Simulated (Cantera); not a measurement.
An isothermal, constant-pressure homogeneous reactor starts with C₂H₆ : O₂ : N₂ = 0.0044 : 0.017 : 1 (molar parts), equivalence ratio 0.91, at 1325 K and 0.859 atm.

Computed with Cantera and GRI-Mech 3.0 (53 species, 325 reactions).

x: mole fraction; the columns are a selection and need not sum to one.

```json
[
 {"t (s)": "3.00e-5", "x C₂H₆": "0.00430", "x O₂": "0.0166", "x C₂H": "<1e-12", "x H₂O": "3.76e-8", "x CH₄": "___", "x HCO": "<1e-12"},
 {"t (s)": "0.000102", "x C₂H₆": "0.00429", "x O₂": "0.0166", "x C₂H": "<1e-12", "x H₂O": "2.12e-6", "x CH₄": "___", "x HCO": "3.41e-11"},
 {"t (s)": "0.000346", "x C₂H₆": "0.00355", "x O₂": "0.0164", "x C₂H": "2.95e-11", "x H₂O": "0.000263", "x CH₄": "___", "x HCO": "9.04e-8"},
 {"t (s)": "0.00117", "x C₂H₆": "6.79e-5", "x O₂": "0.0113", "x C₂H": "2.29e-8", "x H₂O": "0.00504", "x CH₄": "___", "x HCO": "2.04e-6"},
 {"t (s)": "0.00398", "x C₂H₆": "<1e-12", "x O₂": "0.00275", "x C₂H": "<1e-12", "x H₂O": "0.0118", "x CH₄": "<1e-12", "x HCO": "2.70e-9"},
 {"t (s)": "0.0135", "x C₂H₆": "<1e-12", "x O₂": "0.00178", "x C₂H": "<1e-12", "x H₂O": "0.0127", "x CH₄": "<1e-12", "x HCO": "6.15e-11"},
 {"t (s)": "0.0458", "x C₂H₆": "<1e-12", "x O₂": "0.00159", "x C₂H": "<1e-12", "x H₂O": "0.0129", "x CH₄": "<1e-12", "x HCO": "<1e-12"},
 {"t (s)": "0.156", "x C₂H₆": "<1e-12", "x O₂": "0.00156", "x C₂H": "<1e-12", "x H₂O": "0.0129", "x CH₄": "<1e-12", "x HCO": "<1e-12"},
 {"t (s)": "0.528", "x C₂H₆": "<1e-12", "x O₂": "0.00156", "x C₂H": "<1e-12", "x H₂O": "0.0129", "x CH₄": "<1e-12", "x HCO": "<1e-12"},
 {"t (s)": "1.79", "x C₂H₆": "<1e-12", "x O₂": "0.00156", "x C₂H": "<1e-12", "x H₂O": "0.0129", "x CH₄": "<1e-12", "x HCO": "<1e-12"},
 {"t (s)": "6.08", "x C₂H₆": "<1e-12", "x O₂": "0.00156", "x C₂H": "<1e-12", "x H₂O": "0.0129", "x CH₄": "<1e-12", "x HCO": "<1e-12"},
 {"t (s)": "20.6", "x C₂H₆": "<1e-12", "x O₂": "0.00156", "x C₂H": "<1e-12", "x H₂O": "0.0129", "x CH₄": "<1e-12", "x HCO": "<1e-12"},
 {"t (s)": "70.0", "x C₂H₆": "<1e-12", "x O₂": "0.00156", "x C₂H": "<1e-12", "x H₂O": "0.0129", "x CH₄": "<1e-12", "x HCO": "<1e-12"}
]
```

Q: Complete the blanks.

A: 
- 3.00e-5, x CH₄: 8.66e-8
- 0.000102, x CH₄: 9.73e-7
- 0.000346, x CH₄: 2.15e-5
- 0.00117, x CH₄: 0.000399
